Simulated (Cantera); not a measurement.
An isothermal, constant-pressure homogeneous reactor starts with C2H4 : O2 : N2 = 0.0031 : 0.0087 : 1 (molar parts), equivalence ratio 1.1, at 1250 K and 17.0 bar.

Model: GRI-Mech 3.0 (53 species, 325 reactions), integrated in Cantera. GRI-Mech 3.0 was tuned for natural gas; its chemistry of ethylene as a main component is partial and can be far from experiment. The pressure lies above the range GRI-Mech 3.0 was tuned for (to about 10 atm).

One state of this run: x C2H4 = <1e-12; x O2 = 1.15e-11; x HO2 = <1e-12; x NO2 = <1e-12; x N2O = 1.12e-12; x H = 2.58e-9. x: mole fraction; the columns are a selection and need not sum to one.

### Question
Which value of t (s) does it belong to?
(A) 28.5
(B) 0.187
(C) 0.00123
(D) 2.31

### Answer
A, 28.5
